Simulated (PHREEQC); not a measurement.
Consider water at 85 °C with 2.2 mmol/kgw HF, 0.22 mmol/kgw H2SiF6, 0.17 mmol/kgw HBF4 and 14 mmol/kgw HNO3. Closed to the air; pH follows from the charge balance.

The numbers come from PHREEQC with the ion-association model, phreeqc.dat.

Give the saturation index SI = log(IAP/K) of Quartz (SiO2), Chalcedony (SiO2), SiO2(a) (SiO2), before anything precipitates. Which could form?

Quartz -0.41; Chalcedony -0.68; SiO2(a) -1.35. All of them are undersaturated. (pH 1.90.)

Constants without temperature data keep their 25 °C values here. SiF6-2 is the database's only silicon fluoride. Real BF4- forms and hydrolyses slowly; the run takes it at equilibrium.

A positive SI says that a solid can form, not how fast.
